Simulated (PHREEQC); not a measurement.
Part of a PHREEQC output (Pitzer model, pitzer.dat) (species under 1e-09 mol/kgw left out):

```
Initial solution 1.

-----------------------------Solution composition------------------------------

	Elements           Molality       Moles

	B                 3.720e-01   3.720e-01
	C(4)              1.741e-01   1.741e-01  Equilibrium with CO2(g)
	Cl                3.600e+00   3.600e+00
	K                 1.300e+00   1.300e+00
	Na                2.486e+00   2.486e+00

----------------------------Description of solution----------------------------

                                       pH  =   6.674      Charge balance
                                       pe  =   4.000
    Specific Conductance (µS/cm,  30°C)  = 231578
                        Density (g/cm³)  =   1.14247
                               Volume (L)  =   1.10997
                        Activity of water  =   0.865
                 Ionic strength (mol/kgw)  =   3.789e+00
                       Mass of water (kg)  =   1.000e+00
                 Total alkalinity (eq/kg)  =   1.860e-01
                       Total CO2 (mol/kg)  =   1.741e-01
                       Temperature (°C)  =  30.00
                  Electrical balance (eq)  =  -1.619e-11
 Percent error, 100*(Cat-|An|)/(Cat+|An|)  =  -0.00
                               Iterations  =  18
                         Gamma iterations  =   6
                      Osmotic coefficient  =   1.02084
                         Density of water  =   0.99564
                                  Total H  = 1.121656e+02
                                  Total O  = 5.708209e+01

----------------------------Distribution of species----------------------------

                                                    MacInnes  MacInnes
                                MacInnes       Log       Log       Log    mole V
   Species          Molality    Activity  Molality  Activity     Gamma  cm³/mol

   OH-             1.238e-07   5.997e-08    -6.907    -7.222    -0.315      2.07
   H+              9.899e-08   2.118e-07    -7.004    -6.674     0.330      0.00
   H2O             5.551e+01   8.650e-01     1.744    -0.063     0.000     18.09
B             3.720e-01
   B(OH)3          2.971e-01   2.434e-01    -0.527    -0.614    -0.087     39.59
   B3O3(OH)4-      2.042e-02   2.699e-03    -1.690    -2.569    -0.879     (0)
   B(OH)4-         3.541e-03   5.735e-04    -2.451    -3.241    -0.791     (0)
   B4O5(OH)4-2     2.528e-03   8.884e-06    -2.597    -5.051    -2.454     (0)
C(4)          1.741e-01
   HCO3-           1.559e-01   5.841e-02    -0.807    -1.233    -0.426     32.81
   CO2             1.770e-02   2.972e-02    -1.752    -1.527     0.225     34.68
   CO3-2           5.335e-04   1.388e-05    -3.273    -4.858    -1.585      5.75
Cl            3.600e+00
   Cl-             3.600e+00   2.091e+00     0.556     0.320    -0.236     19.84
K             1.300e+00
   K+              1.300e+00   8.133e-01     0.114    -0.090    -0.204     11.22
Na            2.486e+00
   Na+             2.486e+00   2.150e+00     0.396     0.332    -0.063      0.84

------------------------------Saturation indices-------------------------------

  Phase               SI** log IAP   log K(303 K,   1 atm)

  Borax            -1.22     11.24   12.46  Na2(B4O5(OH)4):8H2O
  Boric_acid,s     -0.58     -0.61   -0.03  B(OH)3
  CO2(g)           -0.00     -1.53   -1.52  CO2	 Pressure   1.0 atm, phi 0.995
  H2O(g)           -1.44     -0.06    1.38  H2O
  Halite           -0.94      0.65    1.59  NaCl
  K2B4O7:4H2O      -3.13     10.78   13.91  K2B4O7:4H2O
  Kalicinite       -1.68    -11.62   -9.94  KHCO3
  KB5O8:4H2O       -0.97      3.71    4.67  KB5O8:4H2O
  NaB5O8:5H2O      -1.83      4.06    5.89  NaB5O8:5H2O
  NaBO2:4H2O       -3.36      6.20    9.57  NaBO2:4H2O
  Nahcolite        -0.46    -11.20  -10.74  NaHCO3
  Natron           -4.00     -4.82   -0.82  Na2CO3:10H2O
  Sylvite          -0.72      0.23    0.95  KCl
  Trona            -4.13    -15.52  -11.38  Na3H(CO3)2:2H2O

**For a gas, SI = log10(fugacity). Fugacity = pressure * phi / 1 atm.
  For ideal gases, phi = 1.
```

What share of the C does its main species hold, and what mean charge does dissolved C carry?

HCO3- holds 90 % of the C; over all its species the charge per C is -0.90.

This is a speciation only: nothing precipitates in the calculation. Complexes and solids missing from the database can't appear. In brines, pH and single-ion activities rest on the MacInnes convention. Rows of some solids may be left out of the saturation table. The pe isn't typed and stays at its default of 4, so the indices of metals, sulfur and redox gases mean little.
